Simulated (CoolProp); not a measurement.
The fluid at 298.15 K and 2.16 MPa (liquid) is heated at constant pressure to 392.1 K. The same conditions are run with several fluids, on thermodynamics alone (safety and materials aside).

Computed with CoolProp (reference Helmholtz-energy equation of state of each fluid (n-dodecane: Lemmon 2004; 1-butene: Lemmon 2005; neopentane: Lemmon 2006; carbonyl sulfide: Lemmon 2006; methanol: de Reuck 1993)).

```
fluid             heat (kJ/kg)  final phase  final density (kg/m³)
----------------  ------------  -----------  ---------------------
n-dodecane                 223       liquid                    678
1-butene                   [?]          gas                   53.5
neopentane                 247       liquid                    455
carbonyl sulfide           316          gas                   44.7
methanol                   [?]       liquid                    [?]
```

What belongs in the gaps?


- 1-butene, heat (kJ/kg): 472
- methanol, heat (kJ/kg): 273
- methanol, final density (kg/m³): 692
